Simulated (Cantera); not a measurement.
**Premixed flame**

A freely propagating, adiabatic, planar premixed flame of 6.18 % C2H6, 19.7 % O2, 74.2 % N2, equivalence ratio 1.1, unburnt at 500 K and 750 Torr; mixture-averaged transport, grid criteria slope 0.08 and curve 0.16, no radiation.

Detailed kinetics in Cantera: GRI-Mech 3.0 (53 species, 325 reactions). Burning velocities carry a grid error of a few per cent, more on coarse grids.

```csv
z (mm),T (K),u (m/s),x C2H6,x O2,x H2O,x OH,x H2,x CH3
-0.927,500,1.01,0.0617,0.196,2.88e-5,<1e-8,0.00111,<1e-8
-0.618,502,1.02,0.0616,0.196,0.000388,<1e-8,0.00351,<1e-8
-0.464,509,1.03,0.0613,0.195,0.00144,<1e-8,0.00635,1.83e-8
-0.309,562,1.15,0.0599,0.189,0.00817,3.91e-8,0.0122,6.37e-7
-0.155,954,2.01,0.0441,0.153,0.0467,2.35e-5,0.0222,0.000320
-0.0773,1385,2.99,0.0197,0.109,0.0849,0.000235,0.0273,0.00272
0,1788,3.94,0.00144,0.0604,0.122,0.00215,0.0280,0.00292
0.0773,1960,4.33,6.05e-6,0.0313,0.139,0.00610,0.0226,0.000314
0.155,2006,4.41,<1e-8,0.0201,0.144,0.00834,0.0193,1.67e-5
0.309,2048,4.48,<1e-8,0.0142,0.144,0.00919,0.0185,5.37e-8
0.618,2101,4.57,<1e-8,0.0116,0.145,0.00903,0.0183,<1e-8
1.24,2165,4.69,<1e-8,0.00944,0.149,0.00837,0.0170,<1e-8
2.47,2235,4.82,<1e-8,0.00699,0.154,0.00726,0.0152,<1e-8
```
x: mole fraction of selected species; z is measured from the peak of heat release.

```yaml
laminar_burning_velocity: 101 cm/s
thermal_thickness: 0.309 mm
peak x(OH): 0.00921
peak x(H2): 0.0287
peak x(CH3): 0.00398
grid_points: 144
```
